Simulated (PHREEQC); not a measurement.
PHREEQC input (ion-association model, wateq4f.dat):

```
SOLUTION 1
  temp 25
  units mol/kgw
  pH 7 charge
  Se(6) 0.0028
  Na 0.007
  Cl 0.0083
END
```

Output (species under 1e-08 mol/kgw left out):

```
Initial solution 1.

-----------------------------Solution composition------------------------------

	Elements           Molality       Moles

	Cl                8.300e-03   8.300e-03
	Na                7.000e-03   7.000e-03
	Se(6)             2.800e-03   2.800e-03

----------------------------Description of solution----------------------------

                                       pH  =   2.236      Charge balance
                                       pe  =   4.000
                        Activity of water  =   1.000
                 Ionic strength (mol/kgw)  =   1.584e-02
                       Mass of water (kg)  =   1.000e+00
                 Total alkalinity (eq/kg)  =  -6.900e-03
                       Temperature (°C)  =  25.00
                  Electrical balance (eq)  =   2.743e-14
 Percent error, 100*(Cat-|An|)/(Cat+|An|)  =   0.00
                               Iterations  =  10
                                  Total H  = 1.110193e+02
                                  Total O  = 5.551742e+01

----------------------------Distribution of species----------------------------

                                               Log       Log       Log    mole V
   Species          Molality    Activity  Molality  Activity     Gamma  cm³/mol

   H+              6.469e-03   5.808e-03    -2.189    -2.236    -0.047      0.00
   H2O             5.551e+01   9.996e-01     1.744    -0.000     0.000     18.07
Cl            8.300e-03
   Cl-             8.300e-03   7.299e-03    -2.081    -2.137    -0.056     (0)
Na            7.000e-03
   Na+             7.000e-03   6.183e-03    -2.155    -2.209    -0.054     (0)
Se(6)         2.800e-03
   SeO4-2          2.369e-03   1.433e-03    -2.625    -2.844    -0.218     (0)
   HSeO4-          4.313e-04   3.804e-04    -3.365    -3.420    -0.055     (0)

------------------------------Saturation indices-------------------------------

  Phase               SI** log IAP   log K(298 K,   1 atm)

  H2(g)           -12.47    -15.62   -3.15  H2
  H2O(g)           -1.51     -0.00    1.51  H2O
  Halite           -5.93     -4.35    1.58  NaCl
  O2(g)           -58.24    -61.14   -2.89  O2

**For a gas, SI = log10(fugacity). Fugacity = pressure * phi / 1 atm.
  For ideal gases, phi = 1.
```

Precipitation was switched off in this run. Rows of some solids may be left out of the saturation table. The pe isn't typed and stays at its default of 4, so the indices of metals, sulfur and redox gases mean little.
